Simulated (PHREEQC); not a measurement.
Part of a PHREEQC output (ion-association model, wateq4f.dat) (species under 1e-09 mol/kgw left out):

```
Initial solution 1.

-----------------------------Solution composition------------------------------

	Elements           Molality       Moles

	Cl                2.800e-03   2.800e-03
	Mn(2)             8.500e-04   8.500e-04
	Na                2.800e-03   2.800e-03
	S(6)              5.385e-02   5.385e-02
	Zn                5.300e-02   5.300e-02

----------------------------Description of solution----------------------------

                                       pH  =   5.455      Charge balance
                                       pe  =   4.000
                        Activity of water  =   0.999
                 Ionic strength (mol/kgw)  =   1.145e-01
                       Mass of water (kg)  =   1.000e+00
                 Total alkalinity (eq/kg)  =   3.026e-16
                       Temperature (°C)  =  35.00
                  Electrical balance (eq)  =   2.751e-14
 Percent error, 100*(Cat-|An|)/(Cat+|An|)  =   0.00
                               Iterations  =  12
                                  Total H  = 1.110125e+02
                                  Total O  = 5.572163e+01

----------------------------Distribution of species----------------------------

                                               Log       Log       Log    mole V
   Species          Molality    Activity  Molality  Activity     Gamma  cm³/mol

   H+              4.296e-06   3.512e-06    -5.367    -5.455    -0.088      0.00
   OH-             7.811e-09   5.840e-09    -8.107    -8.234    -0.126     (0)
   H2O             5.551e+01   9.986e-01     1.744    -0.001     0.000     18.12
Cl            2.800e-03
   Cl-             2.683e-03   2.014e-03    -2.571    -2.696    -0.125     (0)
   ZnCl+           1.143e-04   8.642e-05    -3.942    -4.063    -0.121     (0)
   MnCl+           2.057e-06   1.587e-06    -5.687    -5.799    -0.113     (0)
   ZnOHCl          1.922e-07   1.973e-07    -6.716    -6.705     0.011     (0)
   ZnCl2           1.845e-07   1.895e-07    -6.734    -6.722     0.011     (0)
   MnCl2           1.359e-09   1.395e-09    -8.867    -8.855     0.011     (0)
Mn(2)         8.500e-04
   Mn+2            5.097e-04   1.934e-04    -3.293    -3.713    -0.421     (0)
   MnSO4           3.382e-04   3.473e-04    -3.471    -3.459     0.011     (0)
   MnCl+           2.057e-06   1.587e-06    -5.687    -5.799    -0.113     (0)
   MnOH+           4.034e-09   3.111e-09    -8.394    -8.507    -0.113     (0)
   MnCl2           1.359e-09   1.395e-09    -8.867    -8.855     0.011     (0)
Na            2.800e-03
   Na+             2.681e-03   2.067e-03    -2.572    -2.685    -0.113     (0)
   NaSO4-          1.190e-04   9.248e-05    -3.924    -4.034    -0.110     (0)
S(6)          5.385e-02
   SO4-2           2.396e-02   8.394e-03    -1.621    -2.076    -0.456     (0)
   ZnSO4           2.148e-02   2.206e-02    -1.668    -1.656     0.011     (0)
   Zn(SO4)2-2      3.972e-03   1.397e-03    -2.401    -2.855    -0.454     (0)
   MnSO4           3.382e-04   3.473e-04    -3.471    -3.459     0.011     (0)
   NaSO4-          1.190e-04   9.248e-05    -3.924    -4.034    -0.110     (0)
   HSO4-           4.705e-06   3.595e-06    -5.327    -5.444    -0.117     (0)
Zn            5.300e-02
   Zn+2            2.742e-02   1.041e-02    -1.562    -1.983    -0.421     (0)
   ZnSO4           2.148e-02   2.206e-02    -1.668    -1.656     0.011     (0)
   Zn(SO4)2-2      3.972e-03   1.397e-03    -2.401    -2.855    -0.454     (0)
   ZnCl+           1.143e-04   8.642e-05    -3.942    -4.063    -0.121     (0)
   ZnOH+           8.777e-06   6.759e-06    -5.057    -5.170    -0.113     (0)
   ZnOHCl          1.922e-07   1.973e-07    -6.716    -6.705     0.011     (0)
   ZnCl2           1.845e-07   1.895e-07    -6.734    -6.722     0.011     (0)
   Zn(OH)2         1.032e-08   1.059e-08    -7.986    -7.975     0.011     (0)

------------------------------Saturation indices-------------------------------

  Phase               SI** log IAP   log K(308 K,   1 atm)

  Bianchite        -2.29     -4.06   -1.77  ZnSO4:6H2O
  Birnessite      -17.50     26.10   43.60  MnO2
  Goslarite        -2.18     -4.06   -1.88  ZnSO4:7H2O
  H2(g)           -18.91    -22.10   -3.19  H2
  H2O(g)           -1.26     -0.00    1.26  H2O
  Halite           -6.98     -5.38    1.60  NaCl
  Hausmannite     -18.14     40.49   58.64  Mn3O4
  Manganite        -8.69     16.65   25.34  MnOOH
  Mirabilite       -6.79     -7.45   -0.66  Na2SO4:10H2O
  MnCl2:4H2O      -12.23     -9.11    3.12  MnCl2:4H2O
  MnSO4            -8.09     -5.79    2.30  MnSO4
  Nsutite         -16.46     26.10   42.56  MnO2
  O2(g)           -42.10    -45.06   -2.96  O2
  Pyrochroite      -8.01      7.19   15.20  Mn(OH)2
  Pyrolusite      -13.73     26.10   39.83  MnO2
  Thenardite       -7.25     -7.45   -0.19  Na2SO4
  Zincite(c)       -1.69      8.93   10.62  ZnO
  Zincosite        -6.61     -4.06    2.55  ZnSO4
  Zn(OH)2-a        -3.52      8.93   12.45  Zn(OH)2
  Zn(OH)2-b        -2.82      8.93   11.75  Zn(OH)2
  Zn(OH)2-c        -3.27      8.93   12.20  Zn(OH)2
  Zn(OH)2-e        -2.57      8.93   11.50  Zn(OH)2
  Zn(OH)2-g        -2.78      8.93   11.71  Zn(OH)2
  Zn2(OH)2SO4      -2.63      4.87    7.50  Zn2(OH)2SO4
  Zn2(OH)3Cl       -5.50      9.70   15.20  Zn2(OH)3Cl
  Zn3O(SO4)2      -16.74      0.81   17.55  ZnO:2ZnSO4
  Zn4(OH)6SO4      -5.68     22.72   28.40  Zn4(OH)6SO4
  Zn5(OH)8Cl2     -10.17     28.33   38.50  Zn5(OH)8Cl2
  ZnCl2           -13.99     -7.37    6.61  ZnCl2
  ZnMetal         -34.86     -9.98   24.88  Zn
  ZnO(a)           -2.38      8.93   11.31  ZnO
  ZnSO4:H2O        -3.24     -4.06   -0.82  ZnSO4:H2O

**For a gas, SI = log10(fugacity). Fugacity = pressure * phi / 1 atm.
  For ideal gases, phi = 1.
```

What share of the Cl does its main species hold, and what mean charge does dissolved Cl carry?

Cl- holds 96 % of the Cl; over all its species the charge per Cl is -0.92.

No solid was allowed to form. Species that the database lacks are ignored. Rows of some solids may be left out of the saturation table. The pe isn't typed and stays at its default of 4, so the indices of metals, sulfur and redox gases mean little. Solids whose constants lack an enthalpy keep their 25 °C log K in the table.
